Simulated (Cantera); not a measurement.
Input: 1 mol CuO, 18 mol CO, 1.6 mol N2, 2.8 mol C, equilibrated at 2298 K and 350 Pa.

Method: chemical equilibrium by Gibbs-energy minimisation in Cantera with the NASA 1993 tables (ideal gas, pure condensed phases). Candidate condensed phases: C, Cu, CuO, Cu2O; 27 gas species. Equilibrium is a limit: real reactors are often held back by kinetics, nucleation or transport.

Base state: CO 0.880, N2 0.0740, Cu 0.0463, CN 7.62e-5 (mole fractions); condensed: C(graphite).

### Question
What changes in the equilibrium state with this change: temperature from 2298 K to 1175 K?

### Answer
```
species            before    after
----------------  -------  -------
CO                  0.880    0.922
N2                 0.0740   0.0777
CO2               2.03e-8  8.06e-5
Cu                 0.0463  1.73e-6
CN                7.62e-5    <1e-9
C(graphite), mol     1.80     1.80
Cu(s), mol              0    1.000
```

### Question
What changes in the equilibrium state with this change: CuO replaced by PbO?

### Answer
| species | before | after |
|---|---|---|
| CO | 0.880 | 0.880 |
| N2 | 0.0740 | 0.0740 |
| Pb | 0 | 0.0463 |
| Cu | 0.0463 | 0 |
| CN | 7.62e-5 | 7.62e-5 |
| C(graphite), mol | 1.80 | 1.80 |
Further candidate phases: Pb, PbO, PbO2, Pb3O4.

### Question
What changes in the equilibrium state with this change: CuO replaced by SiO2?

### Answer
```tsv
species	before	after
CO	0.880	0.885
N2	0.0740	0.0716
Si	0	0.0270
Cu	0.0463	0
SiO	0	0.0108
SiC2	0	0.00370
Si2C	0	0.00157
SiN	0	5.99e-5
Si2	0	5.34e-5
C(graphite), mol	1.80	0.839
```
The tables' values for SiN are old estimates; treat these amounts as uncertain. Further candidate phases: Si, SiC, SiO2, Si2N2O, Si3N4.
